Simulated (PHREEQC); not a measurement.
Part of a PHREEQC output (ion-association model, phreeqc.dat) (species under 1e-09 mol/kgw left out):

```
Initial solution 1.

-----------------------------Solution composition------------------------------

	Elements           Molality       Moles

	N(-3)             1.240e-01   1.240e-01
	S(6)              6.200e-02   6.200e-02

----------------------------Description of solution----------------------------

                                       pH  =   5.025      Charge balance
                                       pe  =   4.000
    Specific Conductance (µS/cm,  68°C)  = 23317
                        Density (g/cm³)  =   0.98349
                               Volume (L)  =   1.02512
                        Activity of water  =   0.997
                 Ionic strength (mol/kgw)  =   1.519e-01
                       Mass of water (kg)  =   1.000e+00
                 Total alkalinity (eq/kg)  =   4.457e-16
                       Temperature (°C)  =  68.00
                  Electrical balance (eq)  =  -2.046e-14
 Percent error, 100*(Cat-|An|)/(Cat+|An|)  =  -0.00
                               Iterations  =   7
                                  Total H  = 1.115084e+02
                                  Total O  = 5.575422e+01

----------------------------Distribution of species----------------------------

                                               Log       Log       Log    mole V
   Species          Molality    Activity  Molality  Activity     Gamma  cm³/mol

   H+              1.186e-05   9.435e-06    -4.926    -5.025    -0.099      0.00
   OH-             2.177e-08   1.546e-08    -7.662    -7.811    -0.149     -3.50
   H2O             5.551e+01   9.971e-01     1.744    -0.001     0.000     18.40
N(-3)         1.240e-01
   NH4+            1.070e-01   7.346e-02    -0.971    -1.134    -0.163     18.49
   NH4SO4-         1.698e-02   1.257e-02    -1.770    -1.901    -0.131     45.56
   NH3             5.999e-05   6.212e-05    -4.222    -4.207     0.015     24.67
S(6)          6.200e-02
   SO4-2           4.497e-02   1.328e-02    -1.347    -1.877    -0.530     17.76
   NH4SO4-         1.698e-02   1.257e-02    -1.770    -1.901    -0.131     45.56
   HSO4-           4.815e-05   3.565e-05    -4.317    -4.448    -0.131     41.87

------------------------------Saturation indices-------------------------------

  Phase               SI** log IAP   log K(341 K,   1 atm)

  H2(g)           -18.23    -21.36   -3.14  H2
  H2O(g)           -0.55     -0.00    0.55  H2O
  NH3(g)           -5.24     -4.21    1.03  NH3
  O2(g)           -34.44    -37.53   -3.08  O2

**For a gas, SI = log10(fugacity). Fugacity = pressure * phi / 1 atm.
  For ideal gases, phi = 1.
```

### Question
What share of the S does its main species hold, and what mean charge does dissolved S carry?

### Answer
SO4-2 holds 73 % of the S; over all its species the charge per S is -1.73.

No solid was allowed to form. At this temperature some constants are extrapolated from 25 °C, and those without enthalpy data are left unchanged. Rows of some solids may be left out of the saturation table. The pe isn't typed and stays at its default of 4, so the indices of metals, sulfur and redox gases mean little. The printed conductance leaves out ions that have no diffusion coefficient in the database. Solids whose constants lack an enthalpy keep their 25 °C log K in the table.
